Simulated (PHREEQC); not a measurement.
Dissolve 0.0069 mol/kgw SrCl2, 0.0048 mol/kgw Na2SO4 and 0.27 mol/kgw MgSO4 at 87 °C. Closed to the air; pH follows from the charge balance.

Computed with PHREEQC (ion-association model, phreeqc.dat).

Problem. The ionic strength comes out as 0.274 mol/kgw. What activity coefficients do MgOH+, H+, Mg+2, Sr+2, SO4-2 get?

Solution. MgOH+ 0.72, H+ 0.76, Mg+2 0.28, Sr+2 0.25, SO4-2 0.22.

Precipitation was switched off in this run. Saturation is exceeded, for instance for Celestite; the values hold only as long as no solid forms. Complexes and solids missing from the database can't appear. Away from 25 °C the constants follow the database's enthalpies or fits; those with neither stay at their 25 °C values.
